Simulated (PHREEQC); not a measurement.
PHREEQC input (ion-association model, phreeqc.dat):

```
SOLUTION 1
  temp 60
  units mmol/kgw
  pH 7 charge
  F 15.7
  N(-3) 2.9
  Si 0.00058
END
```

Output (species under 1e-12 mol/kgw left out):

```
Initial solution 1.

-----------------------------Solution composition------------------------------

	Elements           Molality       Moles

	F                 1.570e-02   1.570e-02
	N(-3)             2.900e-03   2.900e-03
	Si                5.800e-07   5.800e-07

----------------------------Description of solution----------------------------

                                       pH  =   2.964      Charge balance
                                       pe  =   4.000
    Specific Conductance (µS/cm,  60°C)  = 1514
                        Density (g/cm³)  =   0.98335
                               Volume (L)  =   1.01730
                        Activity of water  =   1.000
                 Ionic strength (mol/kgw)  =   4.064e-03
                       Mass of water (kg)  =   1.000e+00
                 Total alkalinity (eq/kg)  =  -1.280e-02
                       Temperature (°C)  =  60.00
                  Electrical balance (eq)  =  -4.429e-16
 Percent error, 100*(Cat-|An|)/(Cat+|An|)  =  -0.00
                               Iterations  =  19
                                  Total H  = 1.110368e+02
                                  Total O  = 5.550622e+01

----------------------------Distribution of species----------------------------

                                               Log       Log       Log    mole V
   Species          Molality    Activity  Molality  Activity     Gamma  cm³/mol

   H+              1.163e-03   1.087e-03    -2.934    -2.964    -0.029      0.00
   OH-             9.562e-11   8.875e-11   -10.019   -10.052    -0.032     -3.91
   H2O             5.551e+01   9.997e-01     1.744    -0.000     0.000     18.32
F             1.570e-02
   HF              1.144e-02   1.145e-02    -1.942    -1.941     0.000     13.56
   F-              3.867e-03   3.589e-03    -2.413    -2.445    -0.032     -1.75
   HF2-            1.945e-04   1.806e-04    -3.711    -3.743    -0.032     22.64
   SiF6-2          5.783e-07   4.329e-07    -6.238    -6.364    -0.126     43.06
N(-3)         2.900e-03
   NH4+            2.900e-03   2.688e-03    -2.538    -2.571    -0.033     18.27
   NH3             1.273e-08   1.274e-08    -7.895    -7.895     0.000     24.80
Si            5.800e-07
   SiF6-2          5.783e-07   4.329e-07    -6.238    -6.364    -0.126     43.06
   H4SiO4          1.705e-09   1.707e-09    -8.768    -8.768     0.000     50.07

------------------------------Saturation indices-------------------------------

  Phase               SI** log IAP   log K(333 K,   1 atm)

  Chalcedony       -5.58     -8.77   -3.19  SiO2
  H2(g)           -14.07    -17.21   -3.14  H2
  H2O(g)           -0.71     -0.00    0.71  H2O
  NH3(g)           -9.05     -7.89    1.16  NH3
  O2(g)           -44.78    -47.85   -3.06  O2
  Quartz           -5.25     -8.77   -3.52  SiO2
  SiO2(a)          -6.31     -8.77   -2.45  SiO2

**For a gas, SI = log10(fugacity). Fugacity = pressure * phi / 1 atm.
  For ideal gases, phi = 1.
```

This is a speciation only: nothing precipitates in the calculation. Constants without temperature data keep their 25 °C values here. SiF6-2 is the database's only silicon fluoride. Rows of some solids may be left out of the saturation table. The pe isn't typed and stays at its default of 4, so the indices of metals, sulfur and redox gases mean little. The printed conductance leaves out ions that have no diffusion coefficient in the database. Solids whose constants lack an enthalpy keep their 25 °C log K in the table.
